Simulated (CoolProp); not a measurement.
A single-stage vapour-compression cycle with the fluid: evaporating at 198.15 K (dew point), condensing at 265.15 K (bubble point), superheat 10 K, subcooling 0 K, compressor efficiency 0.7, no pressure losses. The same conditions are run with several fluids, on thermodynamics alone (safety and materials aside).

Values from CoolProp's reference Helmholtz-energy equation of state of each fluid (R22: Kamei 1995; propane: Lemmon 2009; C3F8 (R218): Lemmon 2006; propylene: Lemmon 2013; R115: Lemmon 2016; CHF3 (R23): Penoncello 2003).

Question: Rank R22, propane, C3F8 (R218), propylene, R115, CHF3 (R23) by cooling COP, highest first.

Answer: propane (1.57), propylene (1.56), R22 (1.54), R115 (1.44), CHF3 (R23) (1.35), C3F8 (R218) (1.28)

```tsv
fluid	pressure ratio	discharge temperature (K)	refrigerating effect (kJ/kg)	volumetric capacity (kJ/m³)
R22	25.9	396.6	186	138
propane	20.5	342.3	319	148
C3F8 (R218)	26.4	280.1	59.4	78.1
propylene	19.1	356.6	330	194
R115	23.4	299.5	81.1	106
CHF3 (R23)	13.4	371.5	147	933
```
